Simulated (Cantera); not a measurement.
Feed: 1 mol Si, 9.9 mol HBr, held at 94000 Pa.

Cantera equilibrium calculation (NASA polynomials, part measured and part estimated; ideal gas, pure solids and liquids). Candidate condensed phases: Br2, Si; 19 gas species. Kinetics and transport are ignored.

Q: At 850 K, list the 4 most abundant gas species with their mole fractions, and the condensed phases.

A: HBr 0.663, H2 0.225, SiBr4 0.112, SiHBr3 3.53e-5. Condensed: gas only.
